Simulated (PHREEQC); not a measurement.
Predominance of Fe at 25 °C: total Fe 4e-06 mol/kgw, in an inert sodium salt; pH is set by adding NaOH or an inert acid, and the ionic strength runs from 0.0010 to 0.14 mol/kgw over the map. No CO2 enters from the air. The second axis is pe, inside the stability field of water, with full redox equilibrium. The run lets Goethite, Magnetite precipitate or redissolve, and no other solid.  Each point names the form that holds most of the Fe.

All values are PHREEQC results (ion-association model, wateq4f.dat), not measurements.

Problem. Which form predominates at each of these points? (1) pH 11, pe 2 (Eh 0.12 V); (2) pH 4, pe -1 (Eh -0.06 V); (3) pH 3, pe 14 (Eh 0.83 V); (4) pH 3, pe 3.5 (Eh 0.21 V); (5) pH 11, pe -7 (Eh -0.41 V); (6) pH 11, pe -8.5 (Eh -0.50 V).

Solution. (1) Goethite (solid); (2) Fe+2; (3) Goethite (solid); (4) Fe+2; (5) Magnetite (solid); (6) Magnetite (solid).

Phases and species missing from the database can't appear, and slow reactions may keep a real system off this map.  Solid Fe(OH)2 and iron metal are not in the database.
